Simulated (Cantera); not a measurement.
Mixture: 10.6 % C₂H₄, 18.7 % O₂, 70.5 % N₂, 0.127 % H₂, at 1.00 atm, adiabatic and at constant volume. Ignition delay is the time to a rise of 400 K.

Computed with Cantera and GRI-Mech 3.0 (53 species, 325 reactions). GRI-Mech 3.0 was tuned for natural gas; its chemistry of ethylene as a main component is partial and can be far from experiment. Where the delays flatten at high temperature, the 400 K rule measures the pace of heat release, not the induction time.

Q: Predict: delay at 1300 K; delay at 1400 K; delay at 1500 K; delay at 1600 K; delay at 1700 K; apparent activation energy between 1600 and 1700 K.

A: 
```
Property                                               Result
--------------------------------------------------  ---------
delay at 1300 K                                       86.1 µs
delay at 1400 K                                       41.4 µs
delay at 1500 K                                       25.3 µs
delay at 1600 K                                       17.3 µs
delay at 1700 K                                       12.6 µs
apparent activation energy between 1600 and 1700 K  72 kJ/mol
```
